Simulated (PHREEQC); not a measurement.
Part of a PHREEQC output (ion-association model, wateq4f.dat) (species under 1e-09 mol/kgw left out):

```
Initial solution 1.

-----------------------------Solution composition------------------------------

	Elements           Molality       Moles

	Cl                6.500e-02   6.500e-02
	F                 2.900e-01   2.900e-01
	Na                3.550e-01   3.550e-01

----------------------------Description of solution----------------------------

                                       pH  =   8.273      Charge balance
                                       pe  =   4.000
                        Activity of water  =   0.988
                 Ionic strength (mol/kgw)  =   3.323e-01
                       Mass of water (kg)  =   1.000e+00
                 Total alkalinity (eq/kg)  =  -2.681e-14
                       Temperature (°C)  =  25.00
                  Electrical balance (eq)  =  -1.164e-11
 Percent error, 100*(Cat-|An|)/(Cat+|An|)  =  -0.00
                               Iterations  =   5
                                  Total H  = 1.110124e+02
                                  Total O  = 5.550622e+01

----------------------------Distribution of species----------------------------

                                               Log       Log       Log    mole V
   Species          Molality    Activity  Molality  Activity     Gamma  cm³/mol

   OH-             2.786e-06   1.854e-06    -5.555    -5.732    -0.177     (0)
   H+              6.854e-09   5.336e-09    -8.164    -8.273    -0.109      0.00
   H2O             5.551e+01   9.883e-01     1.744    -0.005     0.000     18.07
Cl            6.500e-02
   Cl-             6.500e-02   4.376e-02    -1.187    -1.359    -0.172     (0)
F             2.900e-01
   F-              2.673e-01   1.779e-01    -0.573    -0.750    -0.177     (0)
   NaF             2.270e-02   2.451e-02    -1.644    -1.611     0.033     (0)
   HF2-            1.460e-06   9.718e-07    -5.836    -6.012    -0.177     (0)
   HF              1.319e-06   1.424e-06    -5.880    -5.847     0.033     (0)
Na            3.550e-01
   Na+             3.323e-01   2.394e-01    -0.478    -0.621    -0.142     (0)
   NaF             2.270e-02   2.451e-02    -1.644    -1.611     0.033     (0)

------------------------------Saturation indices-------------------------------

  Phase               SI** log IAP   log K(298 K,   1 atm)

  H2(g)           -24.55    -27.70   -3.15  H2
  H2O(g)           -1.52     -0.01    1.51  H2O
  Halite           -3.56     -1.98    1.58  NaCl
  O2(g)           -34.11    -37.00   -2.89  O2

**For a gas, SI = log10(fugacity). Fugacity = pressure * phi / 1 atm.
  For ideal gases, phi = 1.
```

**Question.** What share of the Na does its main species hold, and what mean charge does dissolved Na carry?

**Answer.** Na+ holds 94 % of the Na; over all its species the charge per Na is 0.94.

Precipitation was switched off in this run. Rows of some solids may be left out of the saturation table. The pe isn't typed and stays at its default of 4, so the indices of metals, sulfur and redox gases mean little.
